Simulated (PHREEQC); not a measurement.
Synthetic water in mg/kgw, 39 °C, pH 6.43:

| constituent | mg/kgw |
|---|---|
| Na | 3610 |
| K | 96.3 |
| Ca | 124 |
| Mg | 113 |
| Cl | 4750 |
| S(6) as SO4 | 2250 |
| Alkalinity as HCO3 | 0.799 |
| B | 0.526 |
| Sr | 29.5 |
| Mn(2) | 2.36 |

Valence states are taken as typed.

Computed with PHREEQC (ion-association model, phreeqc.dat).

Precipitation was switched off in this run.

### Question
What ionic strength, density does the model give?

### Answer
ionic strength 0.192 mol/kgw; density 1.001 g/cm³.

### Question
In which forms is Mg present?

### Answer
Mg+2 66 %, MgSO4 34 % of the Mg.

Examples of supersaturated solids here: Celestite. Others may be too. Complexes and solids missing from the database can't appear. At this temperature some constants are extrapolated from 25 °C, and those without enthalpy data are left unchanged.
